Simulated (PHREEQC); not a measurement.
Consider water at 55 °C with 0.0029 mol/kgw ZnSO4 and 0.068 mol/kgw HCl. Closed to the air; pH follows from the charge balance.

Model: ion-association model, phreeqc.dat, run in PHREEQC.

| quantity | before | after |
|---|---|---|
| pH | 1.26 | 1.27 |
| ionic strength (mol/kgw) | 0.0734 | 0.118 |
| HSO4- (mol/kgw) | 0.00241 | 0.00208 |
| Zn+2 (mol/kgw) | 0.00228 | 0.00236 |
| ZnCl+ (mol/kgw) | 0.000543 | 0.000479 |
| SO4-2 (mol/kgw) | 0.000443 | 0.000443 |

Problem. Name the change that produced these shifts.
A) 0.012 mol/kgw Li2CO3 added
B) 0.009 mol/kgw TMAH added
C) 0.015 mol/kgw BaBr2 added
D) HCl from 0.068 to 0.68 mol/kgw
E) ZnSO4 from 0.0029 to 0.0058 mol/kgw

Solution. C, 0.015 mol/kgw BaBr2 added

This is a speciation only: nothing precipitates in the calculation. Some of these states are supersaturated (in Barite, for instance). Constants without temperature data keep their 25 °C values here.
